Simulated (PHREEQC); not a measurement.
Ca(OH)2 is added in steps, without added water, to 1 kg of water holding 0.0024 mol Pb(NO3)2, 0.00021 mol CuCl2, 4.4e-05 mol NaF and 0.052 mol Na2SO4, at 20 °C. Oxygen alone is held at its pressure in air (log pO2 = -0.68). CO2 from the air is kept out. Only these solids could form: Gypsum, Fluorite, PbF2, Matlockite, Portlandite, Cu(OH)2, Brochantite, Antlerite, Atacamite, Cu2(OH)3NO3, Pb(OH)2, Anglesite, Cotunnite, Laurionite, Larnakite, Halite, Mirabilite, Chalcanthite, CuF2:2H2O.

Base run: PHREEQC, ion-association model, wateq4f.dat. Each further column changes one thing. The table gives pH.

| Ca(OH)2 added (mol) | base | NaF left out | temperature from 20 to 30 °C | diluted 10-fold with water | no solid may form |
|---|---|---|---|---|---|
| 0 | 5.81 | 5.81 | 5.82 | 6.13 | 5.82 |
| 0.02625 | 12.68 | 12.68 | 12.36 | 12.68 | 12.61 |
| 0.0525 | 12.84 | 12.84 | 12.47 | 12.68 | 12.92 |
| 0.07875 | 12.84 | 12.84 | 12.47 | 12.68 | 13.08 |
| 0.105 | 12.84 | 12.84 | 12.47 | 12.68 | 13.19 |
| 0.1313 | 12.84 | 12.84 | 12.47 | 12.68 | 13.27 |
| 0.1575 | 12.84 | 12.84 | 12.47 | 12.68 | 13.34 |
| 0.1837 | 12.84 | 12.84 | 12.47 | 12.68 | 13.39 |
| 0.21 | 12.84 | 12.84 | 12.47 | 12.68 | 13.44 |

The database's constant for dissolved Cu(OH)2 is higher than later reviews accept. The database's Pb(OH)2 solid is less soluble than what usually precipitates. In at least one series the solution becomes supersaturated in solids that the run did not let form, among them Gypsum, Portlandite, Cu(OH)2, Brochantite, Pb(OH)2. Solids allowed in the column 'NaF left out': Gypsum, Portlandite, Cu(OH)2, Brochantite, Antlerite, Atacamite, Cu2(OH)3NO3, Pb(OH)2, Anglesite, Cotunnite, Laurionite, Larnakite, Halite, Mirabilite, Chalcanthite.
